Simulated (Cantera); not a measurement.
Charge: 1 mol Si, 1.7 mol NH3, 20 mol CO, held at 1450 K and 2.10 Torr.

Cantera equilibrium calculation (NASA polynomials, part measured and part estimated; ideal gas, pure solids and liquids). Candidate condensed phases: C, C6H6, C7H8, C8H18, H2O, Si, SiC, SiO2, Si2N2O, Si3N4; 151 gas species. Mutual solubility and eutectic melting of coexisting phases are not modelled. Kinetics and transport are ignored.

Base state: CO 0.861, H2 0.112, N2 0.0244, SiO 0.00265, H 5.97e-5, HCN 2.74e-5 (mole fractions); condensed: SiC(s) + Si2N2O(s).

Q: What changes in the equilibrium state with this change: Si replaced by Fe?

A: 
```csv
species,before,after
CO,0.861,0.855
H2,0.112,0.109
N2,0.0244,0.0363
SiO,0.00265,0
Fe,0,1.78e-5
HCN,2.74e-5,1.12e-5
H,5.97e-5,5.90e-5
"SiC(s), mol",0.353,0
"Si2N2O(s), mol",0.293,0
"Fe(γ), mol",0,1.000
```
Further candidate phases: Fe, Fe(CO)5, FeO, Fe(OH)2, Fe(OH)3, Fe2O3, Fe3O4.
